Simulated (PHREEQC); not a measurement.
PHREEQC input (ion-association model, phreeqc.dat):

```
SOLUTION 1
  temp 25
  units mol/kgw
  pH 7 charge
  S(6) 0.00179
  Mn(2) 0.0016
  Mg 0.00019
  Cl 0.00011
END
```

Output (species under 1e-10 mol/kgw left out):

```
Initial solution 1.

-----------------------------Solution composition------------------------------

	Elements           Molality       Moles

	Cl                1.100e-04   1.100e-04
	Mg                1.900e-04   1.900e-04
	Mn(2)             1.600e-03   1.600e-03
	S(6)              1.790e-03   1.790e-03

----------------------------Description of solution----------------------------

                                       pH  =   4.036      Charge balance
                                       pe  =   4.000
    Specific Conductance (µS/cm,  25°C)  = 406
                        Density (g/cm³)  =   0.99731
                               Volume (L)  =   1.00296
                        Activity of water  =   1.000
                 Ionic strength (mol/kgw)  =   6.326e-03
                       Mass of water (kg)  =   1.000e+00
                 Total alkalinity (eq/kg)  =  -1.100e-04
                       Temperature (°C)  =  25.00
                  Electrical balance (eq)  =   1.276e-12
 Percent error, 100*(Cat-|An|)/(Cat+|An|)  =   0.00
                               Iterations  =   8
                                  Total H  = 1.110125e+02
                                  Total O  = 5.551338e+01

----------------------------Distribution of species----------------------------

                                               Log       Log       Log    mole V
   Species          Molality    Activity  Molality  Activity     Gamma  cm³/mol

   H+              9.918e-05   9.196e-05    -4.004    -4.036    -0.033      0.00
   OH-             1.199e-10   1.101e-10    -9.921    -9.958    -0.037     -4.06
   H2O             5.551e+01   9.999e-01     1.744    -0.000     0.000     18.07
Cl            1.100e-04
   Cl-             1.095e-04   1.006e-04    -3.960    -3.997    -0.037     18.12
   MnCl+           4.510e-07   4.153e-07    -6.346    -6.382    -0.036     -3.05
Mg            1.900e-04
   Mg+2            1.599e-04   1.157e-04    -3.796    -3.937    -0.141    -21.67
   MgSO4           3.012e-05   3.016e-05    -4.521    -4.521     0.001      5.84
Mn(2)         1.600e-03
   Mn+2            1.399e-03   1.013e-03    -2.854    -2.994    -0.140    -20.12
   MnSO4           2.001e-04   2.004e-04    -3.699    -3.698     0.001     22.54
   MnCl+           4.510e-07   4.153e-07    -6.346    -6.382    -0.036     -3.05
   MnOH+           3.076e-10   2.832e-10    -9.512    -9.548    -0.036     (0)
S(6)          1.790e-03
   SO4-2           1.549e-03   1.112e-03    -2.810    -2.954    -0.144     14.69
   MnSO4           2.001e-04   2.004e-04    -3.699    -3.698     0.001     22.54
   MgSO4           3.012e-05   3.016e-05    -4.521    -4.521     0.001      5.84
   HSO4-           1.082e-05   9.945e-06    -4.966    -5.002    -0.037     40.32

------------------------------Saturation indices-------------------------------

  Phase               SI** log IAP   log K(298 K,   1 atm)

  H2(g)           -16.12    -19.22   -3.10  H2
  H2O(g)           -1.50     -0.00    1.50  H2O
  Hausmannite     -29.72     31.31   61.03  Mn3O4
  Manganite       -12.23     13.11   25.34  MnOOH
  O2(g)           -51.04    -53.93   -2.89  O2
  Pyrochroite     -10.12      5.08   15.20  Mn(OH)2
  Pyrolusite      -20.23     21.15   41.38  MnO2:H2O

**For a gas, SI = log10(fugacity). Fugacity = pressure * phi / 1 atm.
  For ideal gases, phi = 1.
```

This is a speciation only: nothing precipitates in the calculation. Species that the database lacks are ignored. Rows of some solids may be left out of the saturation table. The pe isn't typed and stays at its default of 4, so the indices of metals, sulfur and redox gases mean little.
